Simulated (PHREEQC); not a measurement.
PHREEQC input (ion-association model, wateq4f.dat):

```
SOLUTION_SPECIES
  PO4-3 + 3H+ = H3PO4  # constants of phreeqc.dat
    -log_k 21.721
    -delta_h -10.1 kJ
SOLUTION 1
  temp 25
  units mol/kgw
  pH 7 charge
  K 0.270082
  N(5) 0.0054
  Fe(3) 0.0018
  P 8.2e-05
END
```

Output (species under 1e-12 mol/kgw left out):

```
Initial solution 1.

-----------------------------Solution composition------------------------------

	Elements           Molality       Moles

	Fe(3)             1.800e-03   1.800e-03
	K                 2.701e-01   2.701e-01
	N(5)              5.400e-03   5.400e-03
	P                 8.200e-05   8.200e-05

----------------------------Description of solution----------------------------

                                       pH  =  13.257      Charge balance
                                       pe  =   4.000
                        Activity of water  =   0.991
                 Ionic strength (mol/kgw)  =   2.703e-01
                       Mass of water (kg)  =   1.000e+00
                 Total alkalinity (eq/kg)  =   2.664e-01
                       Temperature (°C)  =  25.00
                  Electrical balance (eq)  =   1.588e-16
 Percent error, 100*(Cat-|An|)/(Cat+|An|)  =   0.00
                               Iterations  =  14
                                  Total H  = 1.112823e+02
                                  Total O  = 5.579258e+01

----------------------------Distribution of species----------------------------

                                               Log       Log       Log    mole V
   Species          Molality    Activity  Molality  Activity     Gamma  cm³/mol

   OH-             2.626e-01   1.792e-01    -0.581    -0.747    -0.166     (0)
   H2O             5.551e+01   9.908e-01     1.744    -0.004     0.000     18.07
Fe(3)         1.800e-03
   Fe(OH)4-        1.800e-03   1.310e-03    -2.745    -2.883    -0.138     (0)
   Fe(OH)3         7.540e-08   8.024e-08    -7.123    -7.096     0.027     (0)
K             2.701e-01
   K+              2.701e-01   1.860e-01    -0.569    -0.730    -0.162     (0)
   KHPO4-          2.521e-07   1.835e-07    -6.598    -6.736    -0.138     (0)
N(5)          5.400e-03
   NO3-            5.400e-03   3.606e-03    -2.268    -2.443    -0.175     (0)
P             8.200e-05
   PO4-3           7.986e-05   4.121e-06    -4.098    -5.385    -1.287     (0)
   HPO4-2          1.889e-06   5.059e-07    -5.724    -6.296    -0.572     (0)
   KHPO4-          2.521e-07   1.835e-07    -6.598    -6.736    -0.138     (0)

------------------------------Saturation indices-------------------------------

  Phase               SI** log IAP   log K(298 K,   1 atm)

  Fe(OH)3(a)        0.57      5.46    4.89  Fe(OH)3
  Goethite          6.47      5.47   -1.00  FeOOH
  H2(g)           -34.51    -37.66   -3.15  H2
  H2O(g)           -1.51     -0.00    1.51  H2O
  Hematite         14.95     10.94   -4.01  Fe2O3
  Maghemite         4.55     10.94    6.39  Fe2O3
  O2(g)           -14.17    -17.06   -2.89  O2
  Strengite       -13.29    -39.69  -26.40  FePO4:2H2O

**For a gas, SI = log10(fugacity). Fugacity = pressure * phi / 1 atm.
  For ideal gases, phi = 1.
```

This is a speciation only: nothing precipitates in the calculation. Saturation is exceeded, for instance for Fe(OH)3(a), Hematite (slow to form); the values hold only as long as no solid forms. H3PO4, which wateq4f.dat lacks, is added to it with the constant of phreeqc.dat. Rows of some solids may be left out of the saturation table. The pe isn't typed and stays at its default of 4, so the indices of metals, sulfur and redox gases mean little.
